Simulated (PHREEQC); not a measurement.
PHREEQC input (ion-association model, wateq4f.dat):

```
SOLUTION_SPECIES
  PO4-3 + 3H+ = H3PO4  # constants of phreeqc.dat
    -log_k 21.721
    -delta_h -10.1 kJ
SOLUTION 1
  temp 25
  units mol/kgw
  pH 7 charge
  F 0.12
  N(-3) 0.054
  P 0.0018
END
```

Output (species under 1e-08 mol/kgw left out):

```
Initial solution 1.

-----------------------------Solution composition------------------------------

	Elements           Molality       Moles

	F                 1.200e-01   1.200e-01
	N(-3)             5.400e-02   5.400e-02
	P                 1.800e-03   1.800e-03

----------------------------Description of solution----------------------------

                                       pH  =   3.061      Charge balance
                                       pe  =   4.000
                        Activity of water  =   0.997
                 Ionic strength (mol/kgw)  =   5.502e-02
                       Mass of water (kg)  =   1.000e+00
                 Total alkalinity (eq/kg)  =  -6.780e-02
                       Temperature (°C)  =  25.00
                  Electrical balance (eq)  =  -2.406e-17
 Percent error, 100*(Cat-|An|)/(Cat+|An|)  =  -0.00
                               Iterations  =   8
                                  Total H  = 1.112998e+02
                                  Total O  = 5.551342e+01

----------------------------Distribution of species----------------------------

                                               Log       Log       Log    mole V
   Species          Molality    Activity  Molality  Activity     Gamma  cm³/mol

   H+              1.023e-03   8.695e-04    -2.990    -3.061    -0.071      0.00
   H2O             5.551e+01   9.972e-01     1.744    -0.001     0.000     18.07
F             1.200e-01
   HF              4.682e-02   4.742e-02    -1.330    -1.324     0.006     (0)
   F-              4.517e-02   3.636e-02    -1.345    -1.439    -0.094     (0)
   HF2-            8.219e-03   6.616e-03    -2.085    -2.179    -0.094     (0)
   H2F2            5.785e-03   5.859e-03    -2.238    -2.232     0.006     (0)
N(-3)         5.400e-02
   NH4+            5.400e-02   4.405e-02    -1.268    -1.356    -0.088     (0)
   NH3             2.887e-08   2.887e-08    -7.540    -7.540     0.000     (0)
P             1.800e-03
   H2PO4-          1.630e-03   1.342e-03    -2.788    -2.872    -0.084     (0)
   H3PO4           1.696e-04   1.718e-04    -3.771    -3.765     0.006     (0)
   HPO4-2          2.123e-07   9.583e-08    -6.673    -7.018    -0.345     (0)

------------------------------Saturation indices-------------------------------

  Phase               SI** log IAP   log K(298 K,   1 atm)

  H2(g)           -14.12    -17.27   -3.15  H2
  H2O(g)           -1.51     -0.00    1.51  H2O
  NH3(g)           -9.31     -7.54    1.77  NH3
  O2(g)           -54.95    -57.84   -2.89  O2

**For a gas, SI = log10(fugacity). Fugacity = pressure * phi / 1 atm.
  For ideal gases, phi = 1.
```

This is a speciation only: nothing precipitates in the calculation. Species that the database lacks are ignored. wateq4f.dat counts part of the HF as a dimer, H2F2, which phreeqc.dat doesn't know; its constant is uncertain. H3PO4, which wateq4f.dat lacks, is added to it with the constant of phreeqc.dat. Rows of some solids may be left out of the saturation table. The pe isn't typed and stays at its default of 4, so the indices of metals, sulfur and redox gases mean little.
